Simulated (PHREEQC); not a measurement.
Synthetic water in mg/L, 25 °C, pH 2.27, pe 10:

```tsv
constituent	mg/L
Na	156
K	76.3
Ca	923
Mg	83.6
Cl	337
S(6) as SO4	3000
P as PO4	1.5
```

Valence states are taken as typed.

The numbers come from PHREEQC with the ion-association model, wateq4f.dat.

### Question
Give the saturation index SI = log(IAP/K) of Mirabilite (Na2SO4:10H2O), Epsomite (MgSO4:7H2O), Gypsum (CaSO4:2H2O), before anything precipitates. Which could form?

### Answer
Mirabilite -5.63; Epsomite -3.09; Gypsum +0.19. Supersaturated: Gypsum. (pH 2.27.)

H3PO4, which wateq4f.dat lacks, is added to it with the constant of phreeqc.dat.
